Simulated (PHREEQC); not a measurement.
Model water analysis in mg/L, 25 °C, pH 2.1, pe 11.8:

```json
[
 {"constituent": "Na", "mg/L": "122"},
 {"constituent": "K", "mg/L": "68"},
 {"constituent": "Ca", "mg/L": "496"},
 {"constituent": "Mg", "mg/L": "496"},
 {"constituent": "Cl", "mg/L": "466"},
 {"constituent": "S(6) as SO4", "mg/L": "3830"},
 {"constituent": "Cu(2)", "mg/L": "1.36"},
 {"constituent": "Sr", "mg/L": "139"},
 {"constituent": "Mn(2)", "mg/L": "30.1"},
 {"constituent": "Fe(3)", "mg/L": "145"},
 {"constituent": "Zn", "mg/L": "28.4"}
]
```

Valence states are taken as typed.

All values are PHREEQC results (ion-association model, phreeqc.dat), not measurements.

Each row changes one thing in this solution. This is a speciation only: nothing precipitates in the calculation.

| case | ionic strength (mol/kgw) | SO4-2 (mol/kgw) | Mg+2 (mol/kgw) | MgSO4 (mol/kgw) | HSO4- (mol/kgw) | CaSO4 (mol/kgw) | SI of Gypsum (CaSO4:2H2O) | SI of Jarosite-K (KFe3(SO4)2(OH)6) |
|---|---|---|---|---|---|---|---|---|
| as made | 0.102 | 0.0179 | 0.0127 | 0.00780 | 0.00655 | 0.00376 | -0.08 | +0.58 |
| Fe(3) from 145 to 72.5 mg/L | 0.102 | 0.0186 | 0.0125 | 0.00800 | 0.00682 | ? | -0.07 | -0.35 |
| Mg from 496 to 992 mg/L | 0.129 | 0.0153 | 0.0283 | ? | 0.00526 | 0.00302 | -0.18 | +0.64 |
| temperature from 25 to 40 °C at the same typed pH | 0.0959 | ? | 0.0117 | 0.00886 | 0.00801 | 0.00363 | -0.13 | ? |

Task: Fill in the missing entries.

Result: 
- Fe(3) from 145 to 72.5 mg/L, CaSO4 (mol/kgw): 0.00387
- Mg from 496 to 992 mg/L, MgSO4 (mol/kgw): 0.0128
- temperature from 25 to 40 °C at the same typed pH, SO4-2 (mol/kgw): 0.0155
- temperature from 25 to 40 °C at the same typed pH, SI of Jarosite-K (KFe3(SO4)2(OH)6): +1.31

Species that the database lacks are ignored. Some of these states are supersaturated (in Celestite, Jarosite-K, Hematite (slow to form), for instance). Constants without temperature data keep their 25 °C values here.
